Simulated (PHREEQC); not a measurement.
A solution holds 0.0049 mol/kgw Na2SiO3 and 0.087 mol/kgw K2HPO4, at 25 °C. Closed to the air; pH follows from the charge balance.

Equilibrium calculation in PHREEQC: ion-association model, phreeqc.dat.

Question: Give the saturation index SI = log(IAP/K) of Quartz (SiO2), SiO2(a) (SiO2), Chalcedony (SiO2), before anything precipitates. Which could form?

Answer: Quartz +0.91; SiO2(a) -0.36; Chalcedony +0.48. Supersaturated: Quartz, Chalcedony. (pH 10.36.)
